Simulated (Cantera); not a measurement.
A closed system holds: 1 mol Ti(OiPr)4, 8.2 mol NH3, 110 mol H2, equilibrated at 0.910 bar.

Method: chemical equilibrium by Gibbs-energy minimisation in Cantera with the NASA 1993 tables (ideal gas, pure condensed phases). Candidate condensed phases: C, C6H6, C7H8, C8H18, H2O, Ti, TiC, TiN, TiO, TiO2, Ti2O3, Ti3O5, Ti4O7; 139 gas species. The feed counts by its element totals alone. TiC: taken at fixed stoichiometry. The numbers say what is thermodynamically allowed, not how fast it happens. All values below are at 1527 °C.

Base state: H2 0.942, N2 0.0279, CO 0.0277, HCN 0.000995, CH4 0.000622, H 0.000364, C2H2 (acetylene) 0.000165, HNC 3.78e-5 (mole fractions); condensed: C(graphite) + TiC(s).

### Question
What changes in the equilibrium state with this change: NH3 from 8.2 to 6 mol?

### Answer
| species | before | after |
|---|---|---|
| H2 | 0.942 | 0.948 |
| CO | 0.0277 | 0.0286 |
| N2 | 0.0279 | 0.0210 |
| HCN | 0.000995 | 0.000866 |
| HNC | 3.78e-5 | 3.29e-5 |
| CH4 | 0.000622 | 0.000630 |
| C2H2 (acetylene) | 0.000165 | 0.000166 |
| C(graphite), mol | 6.71 | 6.74 |
| TiC(s), mol | 1.00 | 1.00 |
